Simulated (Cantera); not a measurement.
A perfectly stirred reactor is fed with C₂H₆ : O₂ : N₂ = 0.026 : 0.0094 : 1 (molar parts), equivalence ratio 9.7, at 1.28 atm; it is held at 1350 K, and followed from long to short residence time.

Detailed kinetics in Cantera: GRI-Mech 3.0 (53 species, 325 reactions). GRI-Mech 3.0 stops at C3 and has no aromatics, soot or wall deposition, so with more carbon than oxygen in the feed, carbon stays in small species such as C2H2 where larger ones or solid carbon would form.

```csv
quantity,before,after
x(C₂H₆) at τ = 4.50 s,4.58e-5,0.00622
x(O₂) at τ = 4.50 s,0.000112,0.000270
x(CH₃) at τ = 4.50 s,6.81e-6,4.52e-7
x(NO) at τ = 4.50 s,1.91e-10,<1e-12
x(N₂O) at τ = 4.50 s,1.92e-10,1.20e-9
x(C₂H₆) at τ = 16.0 ms,0.00153,0.0251
x(O₂) at τ = 16.0 ms,0.00166,0.00908
x(CH₃) at τ = 16.0 ms,5.89e-5,3.18e-9
x(NO) at τ = 16.0 ms,2.87e-9,<1e-12
x(N₂O) at τ = 16.0 ms,2.02e-9,<1e-12
```

Question: Name the change that produced these shifts.
A) N2 1 to 7.8 parts
B) temperature 1350 to 950 K
C) temperature 1350 to 1400 K
D) temperature 1350 to 1300 K

Answer: B, temperature 1350 to 950 K
